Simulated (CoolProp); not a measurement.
The fluid at 233.83 K and 0.0141 MPa expands adiabatically to 0.00103 MPa with isentropic efficiency 0.9. The same conditions are run with several fluids, on thermodynamics alone (safety and materials aside).

The numbers come from the reference Helmholtz-energy equation of state of each fluid (n-perfluorobutane: Gao 2022; R1234ze(E): Thol 2016; R143a: Lemmon and Jacobsen 2000; ethane: Bücker 2006; R115: Lemmon 2016) in CoolProp.

```
fluid              work (kJ/kg)  final temperature (K)  final density (kg/m³)
-----------------  ------------  ---------------------  ---------------------
n-perfluorobutane          18.0                  209.4                  0.141
R1234ze(E)                 35.2                  184.3                 0.0767
R143a                      45.7                  169.5                 0.0616
ethane                      119                  147.9                 0.0252
R115                       26.3                  189.0                  0.101
```
